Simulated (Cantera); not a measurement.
Cantera with NASA thermochemical tables; ideal gases at 1 bar, condensed phases pure. Values are per mole of reaction as written; species without (g) are pure solids or liquids, kept so even where they would boil at 1 bar. ZrN: taken at fixed stoichiometry.

Q: Between 1648 and 2098 K, where is each reaction favourable under standard conditions?
- ZrN + O(g) = NO(g) + Zr
- ZrO2 + 4 ZrN = 2 N2O(g) + 5 Zr

A: 
- ZrN + O(g) = NO(g) + Zr: ΔG° is 139 kJ at 1648 K and 123 kJ at 2098 K; it stays positive (K < 1). ΔH° is 192 kJ and ΔS° 33 J/K at 2098 K.
- ZrO2 + 4 ZrN = 2 N2O(g) + 5 Zr: ΔG° is 2047 kJ at 1648 K and 1872 kJ at 2098 K; it stays positive (K < 1). ΔH° is 2684 kJ and ΔS° 387 J/K at 2098 K.
